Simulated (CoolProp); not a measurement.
A single-stage vapour-compression cycle with the fluid: evaporating at 281.15 K (dew point), condensing at 344.15 K (bubble point), superheat 5 K, subcooling 5 K, compressor efficiency 0.7, no pressure losses. The same conditions are run with several fluids, on thermodynamics alone (safety and materials aside).

The numbers come from the reference Helmholtz-energy equation of state of each fluid (cyclopentane: Gedanitz 2015; R1336mzz(E): Akasaka 2023; R1234ze(Z): Akasaka 2019; n-perfluoropentane: Gao 2022; R1224YDZ: Akasaka 2023; R227EA: Lemmon 2016) in CoolProp.

Task: Rank cyclopentane, R1336mzz(E), R1234ze(Z), n-perfluoropentane, R1224YDZ, R227EA by cooling COP, highest first.

Result: cyclopentane (2.65), R1234ze(Z) (2.43), R1224YDZ (2.34), R1336mzz(E) (2.13), R227EA (1.77), n-perfluoropentane (1.70)

```
fluid               pressure ratio  discharge temperature (K)  refrigerating effect (kJ/kg)  volumetric capacity (kJ/m³)
------------------  --------------  -------------------------  ----------------------------  ---------------------------
cyclopentane                  9.52                      377.5                           315                          194
R1336mzz(E)                   7.47                      346.0                          84.0                          619
R1234ze(Z)                    7.28                      365.2                           144                          684
n-perfluoropentane            8.71                      344.2                          38.3                          206
R1224YDZ                      7.61                      353.6                           108                          542
R227EA                        5.83                      344.1                          53.5                         1090
```

The compression ends wet for: n-perfluoropentane; R227EA.
